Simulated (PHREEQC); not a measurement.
Part of a PHREEQC output (ion-association model, wateq4f.dat) (species under 1e-09 mol/kgw left out):

```
Initial solution 1.

-----------------------------Solution composition------------------------------

	Elements           Molality       Moles

	F                 3.236e-01   3.236e-01
	N(-3)             1.460e-01   1.460e-01
	S(6)              6.700e-02   6.700e-02
	Si                3.600e-03   3.600e-03

----------------------------Description of solution----------------------------

                                       pH  =   2.081      Charge balance
                                       pe  =   4.000
                        Activity of water  =   0.992
                 Ionic strength (mol/kgw)  =   1.780e-01
                       Mass of water (kg)  =   1.000e+00
                 Total alkalinity (eq/kg)  =  -3.116e-01
                       Temperature (°C)  =  25.00
                  Electrical balance (eq)  =  -1.046e-14
 Percent error, 100*(Cat-|An|)/(Cat+|An|)  =  -0.00
                               Iterations  =  14
                                  Total H  = 1.118936e+02
                                  Total O  = 5.577422e+01

----------------------------Distribution of species----------------------------

                                               Log       Log       Log    mole V
   Species          Molality    Activity  Molality  Activity     Gamma  cm³/mol

   H+              1.034e-02   8.296e-03    -1.985    -2.081    -0.096      0.00
   H2O             5.551e+01   9.925e-01     1.744    -0.003     0.000     18.07
F             3.236e-01
   HF              1.471e-01   1.532e-01    -0.832    -0.815     0.018     (0)
   H2F2            5.874e-02   6.120e-02    -1.231    -1.213     0.018     (0)
   F-              1.720e-02   1.232e-02    -1.765    -1.909    -0.145     (0)
   HF2-            1.011e-02   7.243e-03    -1.995    -2.140    -0.145     (0)
   SiF6-2          3.600e-03   1.117e-03    -2.444    -2.952    -0.508     (0)
N(-3)         1.460e-01
   NH4+            1.276e-01   9.589e-02    -0.894    -1.018    -0.124     (0)
   NH4SO4-         1.840e-02   1.373e-02    -1.735    -1.862    -0.127     (0)
   NH3             6.587e-09   6.587e-09    -8.181    -8.181     0.000     (0)
S(6)          6.700e-02
   SO4-2           3.643e-02   1.112e-02    -1.438    -1.954    -0.516     (0)
   NH4SO4-         1.840e-02   1.373e-02    -1.735    -1.862    -0.127     (0)
   HSO4-           1.217e-02   8.966e-03    -1.915    -2.047    -0.133     (0)
Si            3.600e-03
   SiF6-2          3.600e-03   1.117e-03    -2.444    -2.952    -0.508     (0)

------------------------------Saturation indices-------------------------------

  Phase               SI** log IAP   log K(298 K,   1 atm)

  Chalcedony       -9.81    -13.36   -3.55  SiO2
  Cristobalite     -9.77    -13.36   -3.59  SiO2
  H2(g)           -12.16    -15.31   -3.15  H2
  H2O(g)           -1.51     -0.00    1.51  H2O
  NH3(g)           -9.95     -8.18    1.77  NH3
  O2(g)           -58.87    -61.76   -2.89  O2
  Quartz           -9.38    -13.36   -3.98  SiO2
  Silicagel       -10.34    -13.36   -3.02  SiO2
  SiO2(a)         -10.65    -13.36   -2.71  SiO2

**For a gas, SI = log10(fugacity). Fugacity = pressure * phi / 1 atm.
  For ideal gases, phi = 1.
```

Task: What share of the N does its main species hold, and what mean charge does dissolved N carry?

Result: NH4+ holds 87 % of the N; over all its species the charge per N is 0.75.

This is a speciation only: nothing precipitates in the calculation. Complexes and solids missing from the database can't appear. wateq4f.dat counts part of the HF as a dimer, H2F2, which phreeqc.dat doesn't know; its constant is uncertain. SiF6-2 is the database's only silicon fluoride. Rows of some solids may be left out of the saturation table. The pe isn't typed and stays at its default of 4, so the indices of metals, sulfur and redox gases mean little.
